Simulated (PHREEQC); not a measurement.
A solution holds 0.0072 mol/kgw ZnCl2 and 5.2e-05 mol/kgw RbOH, at 25 °C. Closed to the air; pH follows from the charge balance.

Equilibrium calculation in PHREEQC: ion-association model, wateq4f.dat.

Problem. Give the saturation index SI = log(IAP/K) of Zincite(c) (ZnO), Zn(OH)2-a (Zn(OH)2), before anything precipitates. Which could form?

Solution. Zincite(c) +0.15; Zn(OH)2-a -1.16. Supersaturated: Zincite(c). (pH 6.84.)
